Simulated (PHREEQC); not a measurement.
0.61 mol of Quartz (SiO2) reacts with 1 kg of water holding 0.0001 mol CO2 at 80 °C by the database's rate law, with 1.4 m² per mol, salt factor 1. O2 is buffered at 0.21 atm. CO2 from the air is kept out. Precipitation was switched off in this run.

Base run: PHREEQC, ion-association model, phreeqc.dat. Each further column changes one thing. The table gives dissolved Si (mol/kgw).

```csv
time (s),base,surface area ten times larger,temperature from 80 to 95 °C
1880000,9.20e-6,8.48e-5,3.16e-5
5620000,2.71e-5,0.000214,?
7500000,3.58e-5,0.000263,0.000118
9380000,4.43e-5,0.000304,?
1.31e7,6.09e-5,0.000366,?
1.69e7,7.70e-5,0.000409,0.000239
1.88e7,8.48e-5,0.000425,0.000260
2.06e7,9.24e-5,0.000438,?
2.44e7,0.000107,0.000459,?
2.81e7,0.000122,0.000473,0.000352
3.00e7,0.000129,0.000478,0.000368
```

Some entries are withheld; supply them.


- 5620000, temperature from 80 to 95 °C: 9.08e-5
- 9380000, temperature from 80 to 95 °C: 0.000145
- 1.31e7, temperature from 80 to 95 °C: 0.000194
- 2.06e7, temperature from 80 to 95 °C: 0.000280
- 2.44e7, temperature from 80 to 95 °C: 0.000318

Away from 25 °C the constants follow the database's enthalpies or fits; those with neither stay at their 25 °C values.
